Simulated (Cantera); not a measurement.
Standard-state values (1 bar) from the NASA 1993 polynomials, evaluated with Cantera. Values are per mole of reaction as written; species without (g) are pure solids or liquids, kept so even where they would boil at 1 bar.

**Question.** Between 300 and 773 K, where is each reaction favourable under standard conditions?
- 6 NH₄Cl + N₂(g) ⇌ 6 Cl(g) + 8 NH₃(g)
- 2 Cl(g) + N₂(g) + 8 H(g) ⇌ 2 NH₄Cl
- 4 H₂(g) + Cl₂(g) + N₂(g) ⇌ 2 NH₄Cl

**Answer.** 
- 6 NH₄Cl + N₂(g) ⇌ 6 Cl(g) + 8 NH₃(g): ΔG° is 1716 kJ at 300 K and 936 kJ at 773 K; it stays positive (K < 1). ΔH° is 2147 kJ and ΔS° 1566 J/K at 773 K.
- 2 Cl(g) + N₂(g) + 8 H(g) ⇌ 2 NH₄Cl: ΔG° is -2241 kJ at 300 K and -1643 kJ at 773 K; it stays negative (K > 1). ΔH° is -2625 kJ and ΔS° -1271 J/K at 773 K.
- 4 H₂(g) + Cl₂(g) + N₂(g) ⇌ 2 NH₄Cl: ΔG° is -405 kJ at 300 K and -60 kJ at 773 K; it stays negative (K > 1). ΔH° is -611 kJ and ΔS° -713 J/K at 773 K.
